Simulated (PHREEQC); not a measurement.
Part of a PHREEQC output (ion-association model, phreeqc.dat) (species under 1e-09 mol/kgw left out):

```
Initial solution 1.

-----------------------------Solution composition------------------------------

	Elements           Molality       Moles

	F                 5.310e-02   5.310e-02
	N(-3)             3.410e-02   3.410e-02

----------------------------Description of solution----------------------------

                                       pH  =   3.352      Charge balance
                                       pe  =   4.000
    Specific Conductance (µS/cm,  20°C)  = 3553
                        Density (g/cm³)  =   0.99903
                               Volume (L)  =   1.00262
                        Activity of water  =   0.999
                 Ionic strength (mol/kgw)  =   3.461e-02
                       Mass of water (kg)  =   1.000e+00
                 Total alkalinity (eq/kg)  =  -1.900e-02
                       Temperature (°C)  =  20.00
                  Electrical balance (eq)  =  -1.351e-11
 Percent error, 100*(Cat-|An|)/(Cat+|An|)  =  -0.00
                               Iterations  =   7
                                  Total H  = 1.111678e+02
                                  Total O  = 5.550622e+01

----------------------------Distribution of species----------------------------

                                               Log       Log       Log    mole V
   Species          Molality    Activity  Molality  Activity     Gamma  cm³/mol

   H+              5.111e-04   4.444e-04    -3.292    -3.352    -0.061      0.00
   H2O             5.551e+01   9.985e-01     1.744    -0.001     0.000     18.05
F             5.310e-02
   F-              3.263e-02   2.729e-02    -1.486    -1.564    -0.078     -1.25
   HF              1.651e-02   1.664e-02    -1.782    -1.779     0.003     12.26
   HF2-            1.982e-03   1.671e-03    -2.703    -2.777    -0.074     21.95
N(-3)         3.410e-02
   NH4+            3.410e-02   2.826e-02    -1.467    -1.549    -0.082     17.91
   NH3             2.510e-08   2.530e-08    -7.600    -7.597     0.003     24.19

------------------------------Saturation indices-------------------------------

  Phase               SI** log IAP   log K(293 K,   1 atm)

  H2(g)           -14.74    -17.83   -3.09  H2
  H2O(g)           -1.63     -0.00    1.63  H2O
  NH3(g)           -9.50     -7.60    1.90  NH3
  O2(g)           -55.50    -58.36   -2.85  O2

**For a gas, SI = log10(fugacity). Fugacity = pressure * phi / 1 atm.
  For ideal gases, phi = 1.
```

Problem. What share of the F does its main species hold, and what mean charge does dissolved F carry?

Solution. F- holds 61 % of the F; over all its species the charge per F is -0.65.

No solid was allowed to form. Rows of some solids may be left out of the saturation table. The pe isn't typed and stays at its default of 4, so the indices of metals, sulfur and redox gases mean little. The printed conductance leaves out ions that have no diffusion coefficient in the database.
